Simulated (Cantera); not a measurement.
# Equilibrium for fluorocarbon and chlorocarbon gases: CCl4 + CH4

Charge: 1 mol CCl4, 0.16 mol CH4, equilibrated at 1.28 Torr.

Method: chemical equilibrium by Gibbs-energy minimisation in Cantera with the NASA 1993 tables (ideal gas, pure condensed phases). Candidate condensed phases: C, C6H6, C7H8, C8H18; 91 gas species. The tables' values for CCl are old estimates; treat these amounts as uncertain. The numbers say what is thermodynamically allowed, not how fast it happens.

| T (°C) | x Cl | x HCl | x H | x C3 | x Cl2 | x C | n C(graphite) |
|---|---|---|---|---|---|---|---|
| 1375 | 0.782 | 0.168 | 7.85e-7 | <1e-12 | 0.0496 | 1.78e-12 | 1.16 |
| 1475 | 0.818 | 0.163 | 4.72e-6 | 1.31e-11 | 0.0189 | 3.57e-11 | 1.16 |
| 1575 | 0.831 | 0.161 | 2.44e-5 | 2.81e-10 | 0.00758 | 5.16e-10 | 1.16 |
| 1675 | 0.836 | 0.160 | 0.000108 | 4.37e-9 | 0.00328 | 5.67e-9 | 1.16 |
| 1775 | 0.838 | 0.160 | 0.000416 | 5.17e-8 | 0.00153 | 4.92e-8 | 1.16 |
| 1875 | 0.840 | 0.158 | 0.00141 | 4.83e-7 | 0.000766 | 3.48e-7 | 1.16 |
| 1975 | 0.841 | 0.154 | 0.00421 | 3.68e-6 | 0.000407 | 2.07e-6 | 1.16 |
| 2075 | 0.843 | 0.144 | 0.0110 | 2.34e-5 | 0.000229 | 1.06e-5 | 1.16 |
| 2175 | 0.847 | 0.126 | 0.0246 | 0.000128 | 0.000135 | 4.72e-5 | 1.16 |
| 2275 | 0.851 | 0.0985 | 0.0458 | 0.000608 | 8.33e-5 | 0.000187 | 1.15 |
| 2375 | 0.853 | 0.0682 | 0.0710 | 0.00256 | 5.30e-5 | 0.000668 | 1.12 |
| 2475 | 0.848 | 0.0421 | 0.0934 | 0.00967 | 3.43e-5 | 0.00217 | 1.01 |
| 2575 | 0.823 | 0.0234 | 0.107 | 0.0332 | 2.18e-5 | 0.00649 | 0.611 |
| 2675 | 0.785 | 0.0122 | 0.112 | 0.0649 | 1.37e-5 | 0.0154 | 0 |
x: gas mole fraction; n: condensed amount in mol.

From 1375 °C to 2575 °C the condensed part is C(graphite). At 2675 °C nothing is condensed. The main C-bearing gas is C2Cl2 at 1375 °C and C3 at 2675 °C.
